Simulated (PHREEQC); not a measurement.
# Cooling-tower water (model solution)

Synthetic water in mmol/kgw, 20 °C, pH 7.64, pe -0.6: Na 4.05; K 1.34; Ca 2.99; Mg 0.561; Cl 0.496; S(6) 1.74; Alkalinity (meq/kgw) 8.55; Mn(2) 0.0286; Sr 0.00612; Li 0.00466; B 0.161; Br 0.00233; Fe(2) 0.0269.

Na is adjusted to close the charge balance.
Valence states are taken as typed.

Model: ion-association model, phreeqc.dat, run in PHREEQC.

Question: Give the saturation index SI = log(IAP/K) of Pyrochroite (Mn(OH)2), Melanterite (FeSO4:7H2O), before anything precipitates. Which could form?

Answer: Pyrochroite -5.01; Melanterite -5.82. All of them are undersaturated. (pH 7.64.)

A positive SI says that a solid can form, not how fast.
